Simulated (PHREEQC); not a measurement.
Solution (25 °C): 0.0014 mol/kgw MgBr2. Closed to the air; pH follows from the charge balance.

The numbers come from PHREEQC with the ion-association model, wateq4f.dat.

Each row changes one thing in this solution. Precipitation was switched off in this run.

```csv
case,pH,MgOH+ (mol/kgw),SI of Brucite (Mg(OH)2)
as made,6.93,3.51e-8,-5.96
MgBr2 from 0.0014 to 0.00154 mol/kgw,6.92,3.78e-8,-5.93
temperature from 25 to 60 °C,6.40,1.74e-7,-4.93
0.00014 mol/kgw NH3 added,9.53,1.38e-5,-0.76
7.8e-05 mol/kgw Mg(NO3)2 added,6.92,3.66e-8,-5.94
MgBr2 from 0.0014 to 0.0007 mol/kgw,6.96,1.99e-8,-6.16
temperature from 25 to 10 °C,7.21,1.61e-8,-6.45
diluted 100-fold with water,7.00,4.95e-10,-7.71
```

Constants without temperature data keep their 25 °C values here.
